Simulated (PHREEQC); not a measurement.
Predominance of Mn at 25 °C: total Mn 2e-05 mol/kgw, in an inert sodium salt; pH is set by adding NaOH or an inert acid, and the ionic strength runs from 0.0011 to 0.14 mol/kgw over the map. No CO2 enters from the air. The second axis is pe, inside the stability field of water, with full redox equilibrium. Only these solids could form: Pyrochroite, Pyrolusite, Manganite, Hausmannite, Bixbyite.  Each point names the form that holds most of the Mn.

Computed with PHREEQC (ion-association model, wateq4f.dat).

**Question.** At pe = -2.5, how does the predominant form change with pH (grid from 3 to 13, step 1)?

**Answer.** Mn+2 at pH 3 to 10; Hausmannite (solid) at pH 11 to 13.

**Question.** At pe = 6.5, how does the predominant form change with pH (grid from 1 to 13, step 1)?

**Answer.** Mn+2 at pH 1 to 7; Hausmannite (solid) at pH 8; Bixbyite (solid) at pH 9; Pyrolusite (solid) at pH 10 to 13.

Phases and species missing from the database can't appear, and slow reactions may keep a real system off this map.
